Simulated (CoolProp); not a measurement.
A single-stage vapour-compression cycle with R1234ze(E): evaporating at 236.15 K (dew point), condensing at 263.15 K (bubble point), superheat 2 K, subcooling 8 K, compressor efficiency 0.85, no pressure losses. Each further row changes one setting.

The numbers come from the reference Helmholtz-energy equation of state, Thol 2016 in CoolProp.

```csv
case,cooling COP,pressure ratio,discharge temperature (K),refrigerating effect (kJ/kg),volumetric capacity (kJ/m³)
as stated,7.10,3.43,272.7,183,464
evaporating temperature 241.15 K,9.06,2.66,270.8,187,…
condensing temperature 258.15 K,8.88,2.79,266.7,189,480
subcooling 13 K,…,3.43,272.7,189,480
superheat 12 K,7.09,3.43,…,191,463
compressor efficiency 0.75,6.26,3.43,276.7,183,464
```

What belongs in the gaps?


- evaporating temperature 241.15 K, volumetric capacity (kJ/m³): 599
- subcooling 13 K, cooling COP: 7.35
- superheat 12 K, discharge temperature (K): 283.2
